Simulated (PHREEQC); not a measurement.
Make-up at 20 °C: 0.015 mol/kgw HF and 0.0036 mol/kgw ZnSO4. Closed to the air; pH follows from the charge balance.

All values are PHREEQC results (ion-association model, wateq4f.dat), not measurements.

Each row changes one thing in this solution. Precipitation was switched off in this run.

```tsv
case	pH	ionic strength (mol/kgw)	HF (mol/kgw)	F- (mol/kgw)	H2F2 (mol/kgw)	HF2- (mol/kgw)
as made	2.56	0.0142	0.0107	0.00324	0.000358	0.000128
ZnSO4 left out	[?]	0.00307	0.0111	0.00295	0.000380	0.000120
ZnSO4 replaced by Li2SO4 at the same molality	2.58	0.0131	0.0107	0.00331	0.000358	0.000131
0.015 mol/kgw CuSO4 added	2.61	0.0508	0.0100	0.00371	0.000316	0.000138
0.0033 mol/kgw H3AsO3 added	2.56	0.0142	0.0107	0.00324	0.000358	0.000128
0.00058 mol/kgw KCl added	2.56	0.0148	0.0107	0.00325	0.000358	0.000128
HF replaced by HBF4 at the same molality	1.95	0.0242	[?]	0.000464	0.000118	[?]
```

Problem. Fill in the missing entries.

Solution. 
- ZnSO4 left out, pH: 2.54
- HF replaced by HBF4 at the same molality, HF (mol/kgw): 0.00613
- HF replaced by HBF4 at the same molality, HF2- (mol/kgw): 1.05e-5
